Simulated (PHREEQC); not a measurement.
Part of a PHREEQC output (ion-association model, wateq4f.dat) (species under 1e-09 mol/kgw left out):

```
Initial solution 1.

-----------------------------Solution composition------------------------------

	Elements           Molality       Moles

	S(6)              2.335e-01   2.335e-01
	Zn                3.500e-03   3.500e-03

----------------------------Description of solution----------------------------

                                       pH  =   0.692      Charge balance
                                       pe  =   4.000
                        Activity of water  =   0.992
                 Ionic strength (mol/kgw)  =   2.973e-01
                       Mass of water (kg)  =   1.000e+00
                 Total alkalinity (eq/kg)  =  -4.600e-01
                       Temperature (°C)  =  20.00
                  Electrical balance (eq)  =   1.061e-12
 Percent error, 100*(Cat-|An|)/(Cat+|An|)  =   0.00
                               Iterations  =  10
                                  Total H  = 1.114724e+02
                                  Total O  = 5.644022e+01

----------------------------Distribution of species----------------------------

                                               Log       Log       Log    mole V
   Species          Molality    Activity  Molality  Activity     Gamma  cm³/mol

   H+              2.593e-01   2.033e-01    -0.586    -0.692    -0.106      0.00
   H2O             5.551e+01   9.916e-01     1.744    -0.004     0.000     18.05
S(6)          2.335e-01
   HSO4-           2.007e-01   1.411e-01    -0.698    -0.850    -0.153     (0)
   SO4-2           3.123e-02   7.946e-03    -1.505    -2.100    -0.594     (0)
   ZnSO4           1.066e-03   1.142e-03    -2.972    -2.942     0.030     (0)
   Zn(SO4)2-2      2.619e-04   7.669e-05    -3.582    -4.115    -0.533     (0)
Zn            3.500e-03
   Zn+2            2.172e-03   6.375e-04    -2.663    -3.196    -0.532     (0)
   ZnSO4           1.066e-03   1.142e-03    -2.972    -2.942     0.030     (0)
   Zn(SO4)2-2      2.619e-04   7.669e-05    -3.582    -4.115    -0.533     (0)

------------------------------Saturation indices-------------------------------

  Phase               SI** log IAP   log K(293 K,   1 atm)

  Bianchite        -3.55     -5.32   -1.76  ZnSO4:6H2O
  Goslarite        -3.32     -5.32   -2.00  ZnSO4:7H2O
  H2(g)            -9.38    -12.51   -3.13  H2
  H2O(g)           -1.65     -0.00    1.64  H2O
  O2(g)           -66.15    -69.00   -2.85  O2
  Zincite(c)      -13.23     -1.82   11.41  ZnO
  Zincosite        -8.55     -5.30    3.25  ZnSO4
  Zn(OH)2-a       -14.27     -1.82   12.45  Zn(OH)2
  Zn(OH)2-b       -13.57     -1.82   11.75  Zn(OH)2
  Zn(OH)2-c       -14.02     -1.82   12.20  Zn(OH)2
  Zn(OH)2-e       -13.32     -1.82   11.50  Zn(OH)2
  Zn(OH)2-g       -13.53     -1.82   11.71  Zn(OH)2
  Zn2(OH)2SO4     -14.61     -7.11    7.50  Zn2(OH)2SO4
  Zn3O(SO4)2      -32.20    -12.41   19.80  ZnO:2ZnSO4
  Zn4(OH)6SO4     -39.15    -10.75   28.40  Zn4(OH)6SO4
  ZnMetal         -37.41    -11.20   26.22  Zn
  ZnO(a)          -13.13     -1.82   11.31  ZnO
  ZnSO4:H2O        -4.86     -5.30   -0.44  ZnSO4:H2O

**For a gas, SI = log10(fugacity). Fugacity = pressure * phi / 1 atm.
  For ideal gases, phi = 1.
```

Question: What share of the S does its main species hold, and what mean charge does dissolved S carry?

Answer: HSO4- holds 86 % of the S; over all its species the charge per S is -1.13.

No solid was allowed to form. Rows of some solids may be left out of the saturation table. The pe isn't typed and stays at its default of 4, so the indices of metals, sulfur and redox gases mean little.
